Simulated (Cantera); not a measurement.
An isothermal, constant-pressure homogeneous reactor starts with C2H6 : O2 : N2 = 0.0024 : 0.0014 : 1 (molar parts), equivalence ratio 6.0, at 1200 K and 1.01 bar.

Model: GRI-Mech 3.0 (53 species, 325 reactions), integrated in Cantera. GRI-Mech 3.0 stops at C3 and has no aromatics, soot or wall deposition, so with more carbon than oxygen in the feed, carbon stays in small species such as C2H2 where larger ones or solid carbon would form.

x: mole fraction; the columns are a selection and need not sum to one.

```
t (s)       x C2H6      x O2     x CO2     x N2O    x CH2O      x H2     x CH2
--------  --------  --------  --------  --------  --------  --------  --------
4.00e-6    0.00239   0.00139    <1e-12    <1e-12    <1e-12  2.67e-12    <1e-12
1.43e-5    0.00239   0.00139    <1e-12    <1e-12  3.81e-12  4.82e-11    <1e-12
5.14e-5    0.00239   0.00139    <1e-12    <1e-12  4.91e-11   1.74e-9    <1e-12
0.000184   0.00239   0.00139  3.33e-12    <1e-12  6.65e-10   8.27e-8  1.55e-12
0.000659   0.00238   0.00139  4.30e-10    <1e-12       ___       ___  5.71e-11
0.00236    0.00225   0.00139   3.92e-8  2.45e-11   2.33e-6  0.000122   1.08e-9
0.00847    0.00147   0.00132   5.90e-7  1.81e-10   1.39e-5  0.000824   3.10e-9
0.0303    0.000112  0.000771   1.43e-5  9.48e-10   1.23e-5   0.00257   2.49e-8
0.109      1.13e-5  0.000238   4.02e-5   1.41e-9   2.54e-6   0.00338   5.73e-9
0.389          ___       ___       ___       ___       ___   0.00370  8.30e-10
1.40       1.15e-6   2.78e-5   5.45e-5  7.68e-10   1.85e-7   0.00384  1.19e-10
5.00       3.30e-7   7.85e-6   5.82e-5  2.07e-10   4.62e-8   0.00389  1.64e-11
```

Problem. Fill in the missing entries.

Solution. 
- 0.000659, x CH2O: 2.64e-8
- 0.000659, x H2: 3.99e-6
- 0.389, x C2H6: 3.59e-6
- 0.389, x O2: 8.30e-5
- 0.389, x CO2: 4.95e-5
- 0.389, x N2O: 1.24e-9
- 0.389, x CH2O: 6.70e-7
